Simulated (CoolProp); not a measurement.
The fluid at 298.15 K and 0.538 MPa (liquid) is heated at constant pressure to 324.8 K. The same conditions are run with several fluids, on thermodynamics alone (safety and materials aside).

Computed with CoolProp (reference Helmholtz-energy equation of state of each fluid (methanol: de Reuck 1993; propylene glycol: Eisenbach 2021; n-perfluorohexane: Gao 2022; diethyl ether: Thol 2014; ethanol: Schroeder 2014)).

Problem. Rank methanol, propylene glycol, n-perfluorohexane, diethyl ether, ethanol by heat (kJ/kg), highest first.

Solution. methanol (69.9), propylene glycol (68.4), ethanol (67.8), diethyl ether (63.4), n-perfluorohexane (28.4)

| fluid | final density (kg/m³) |
|---|---|
| methanol | 761 |
| propylene glycol | 1010 |
| n-perfluorohexane | 1600 |
| diethyl ether | 676 |
| ethanol | 762 |
